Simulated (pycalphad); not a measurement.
Computed with pycalphad from the COST 507 light-alloy database (1999), at 1 atm. No gas phase is included, though pure Mg would boil below 1650 K. The database dates from 1999; later assessments differ in places, in temperatures and in the compounds included. Diffusion is slow at the low end, where real alloys seldom reach equilibrium.

Molar enthalpy of Mg-21.39Cu-11.55Si (wt.%) in equilibrium (SER reference):

```tsv
T (K)	H (kJ/mol)	phases
1650	45.19	LIQUID
1550	41.87	LIQUID
1450	38.55	LIQUID
1350	35.23	LIQUID
1250	31.91	LIQUID
1200	30.26	LIQUID
1150	28.61	LIQUID
1050	21.83	LIQUID + MG2SI
950	16.12	LIQUID + MG2SI
850	11.60	LIQUID + MG2SI
750	1.41	HCP_A3 + MG2SI + CUMG2
700	0.01	HCP_A3 + MG2SI + CUMG2
650	-1.37	HCP_A3 + MG2SI + CUMG2
550	-4.06	HCP_A3 + MG2SI + CUMG2
450	-6.66	HCP_A3 + MG2SI + CUMG2
350	-9.16	HCP_A3 + MG2SI + CUMG2
```

Cooling from 1150 K to 750 K, across the freezing range, releases 27.2 kJ/mol, or 954 J/g. The slope is 33 J/(mol K) in the liquid and 28 J/(mol K) just below the solidus, where it includes any heat of precipitation. Liquidus 1128 K, solidus 752 K. Changes were sought between steps of 50 K, so a narrower field can be missed.

Database names, with the compositions (at.%) that they take in these runs: MG2SI: Mg 67 Si 33; CUMG2: Mg 67 Cu 33. HCP_A3 is hcp.
